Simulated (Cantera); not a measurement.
A perfectly stirred reactor is fed with 10.6 % C₂H₄, 18.7 % O₂, 70.6 % N₂, equivalence ratio 1.7, at 0.430 bar; it is adiabatic with a 625 K inlet, and is followed from long to short residence time, starting on the burning branch (τ in s: 0.098, 0.035, 0.013, 0.0045, 0.0016, 0.00058, 0.00021, 7.4e-05, 2.6e-05, 9.5e-06).

Model: GRI-Mech 3.0 (53 species, 325 reactions), integrated in Cantera. GRI-Mech 3.0 was tuned for natural gas; its chemistry of ethylene as a main component is partial and can be far from experiment.

x: mole fraction; the columns are a selection and need not sum to one.

| τ (s) | T (K) | x C₂H₄ | x O₂ | x HO₂ | x H₂O | x HCO | x C₂H₆ | x NO |
|---|---|---|---|---|---|---|---|---|
| 0.098 | 2262 | 2.48e-6 | 7.39e-5 | [?] | 0.104 | 1.58e-7 | 2.07e-11 | 0.000337 |
| 0.035 | 2250 | 5.78e-6 | 0.000138 | [?] | 0.104 | 2.98e-7 | 6.28e-11 | 0.000368 |
| 0.013 | 2238 | 1.35e-5 | 0.000262 | [?] | 0.103 | 6.08e-7 | 2.06e-10 | 0.000377 |
| 0.0045 | 2226 | 3.57e-5 | 0.000562 | [?] | 0.103 | 1.44e-6 | 9.29e-10 | 0.000370 |
| 0.0016 | 2212 | 9.78e-5 | 0.00130 | [?] | 0.104 | 3.56e-6 | 4.70e-9 | 0.000340 |
| 0.00058 | 2188 | 0.000275 | 0.00317 | [?] | 0.105 | 8.87e-6 | 2.30e-8 | 0.000274 |
| 0.00021 | 2127 | 0.000841 | 0.00809 | [?] | 0.106 | 2.33e-5 | 1.19e-7 | 0.000164 |
| 7.4e-5 | 1917 | 0.00436 | 0.0275 | [?] | 0.0991 | 7.60e-5 | 2.10e-6 | 3.33e-5 |
| 2.6e-5 | 625 | 0.106 | 0.187 | <1e-12 | <1e-12 | <1e-12 | <1e-12 | <1e-12 |
| 9.5e-6 | 625 | 0.106 | 0.187 | <1e-12 | <1e-12 | <1e-12 | <1e-12 | <1e-12 |

### Question
Complete the blanks.

### Answer

- 0.098, x HO₂: 1.57e-8
- 0.035, x HO₂: 2.56e-8
- 0.013, x HO₂: 4.24e-8
- 0.0045, x HO₂: 8.17e-8
- 0.0016, x HO₂: 1.94e-7
- 0.00058, x HO₂: 5.97e-7
- 0.00021, x HO₂: 2.60e-6
- 7.4e-5, x HO₂: 2.88e-5
